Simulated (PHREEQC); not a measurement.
Make-up at 46 °C: 0.034 mol H3PO4, 0.028 mol K2HPO4 and 0.000122 mol H4SiO4 per kg of water. Closed to the air; pH follows from the charge balance.

Model: ion-association model, phreeqc.dat, run in PHREEQC.

Question: Give the saturation index SI = log(IAP/K) of Chalcedony (SiO2), Quartz (SiO2), before anything precipitates. Which could form?

Answer: Chalcedony -0.58; Quartz -0.21. All of them are undersaturated. (pH 3.21.)

Away from 25 °C the constants follow the database's enthalpies or fits; those with neither stay at their 25 °C values.
